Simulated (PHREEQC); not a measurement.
Part of a PHREEQC output (ion-association model, wateq4f.dat) (species under 1e-09 mol/kgw left out):

```
Initial solution 1.

-----------------------------Solution composition------------------------------

	Elements           Molality       Moles

	As(3)             8.900e-03   8.900e-03
	Na                2.000e-03   2.000e-03

----------------------------Description of solution----------------------------

                                       pH  =   8.079      Charge balance
                                       pe  =   4.000
                        Activity of water  =   1.000
                 Ionic strength (mol/kgw)  =   2.000e-03
                       Mass of water (kg)  =   1.000e+00
                 Total alkalinity (eq/kg)  =   2.000e-03
                       Temperature (°C)  =  60.00
                  Electrical balance (eq)  =  -9.298e-17
 Percent error, 100*(Cat-|An|)/(Cat+|An|)  =  -0.00
                               Iterations  =   9
                                  Total H  = 1.110372e+02
                                  Total O  = 5.553293e+01

----------------------------Distribution of species----------------------------

                                               Log       Log       Log    mole V
   Species          Molality    Activity  Molality  Activity     Gamma  cm³/mol

   OH-             1.174e-05   1.113e-05    -4.930    -4.954    -0.023     (0)
   H+              8.765e-09   8.341e-09    -8.057    -8.079    -0.022      0.00
   H2O             5.551e+01   9.998e-01     1.744    -0.000     0.000     18.32
As(3)         8.900e-03
   H3AsO3          6.912e-03   6.915e-03    -2.160    -2.160     0.000     (0)
   H2AsO3-         1.988e-03   1.886e-03    -2.702    -2.725    -0.023     (0)
   HAsO3-2         2.152e-09   1.741e-09    -8.667    -8.759    -0.092     (0)
Na            2.000e-03
   Na+             2.000e-03   1.897e-03    -2.699    -2.722    -0.023     (0)

------------------------------Saturation indices-------------------------------

  Phase               SI** log IAP   log K(333 K,   1 atm)

  Arsenolite       -3.49     -4.32   -0.83  As2O3
  As_native       -27.98    -38.40  -10.41  As
  Claudetite       -3.50     -4.32   -0.82  As2O3
  H2(g)           -24.16    -27.44   -3.29  H2
  H2O(g)           -0.70     -0.00    0.70  H2O
  O2(g)           -24.32    -27.39   -3.06  O2

**For a gas, SI = log10(fugacity). Fugacity = pressure * phi / 1 atm.
  For ideal gases, phi = 1.
```

Problem. What share of the As does its main species hold, and what mean charge does dissolved As carry?

Solution. H3AsO3 holds 78 % of the As; over all its species the charge per As is -0.22.

Precipitation was switched off in this run. At this temperature some constants are extrapolated from 25 °C, and those without enthalpy data are left unchanged. Rows of some solids may be left out of the saturation table. The pe isn't typed and stays at its default of 4, so the indices of metals, sulfur and redox gases mean little. Solids whose constants lack an enthalpy keep their 25 °C log K in the table.
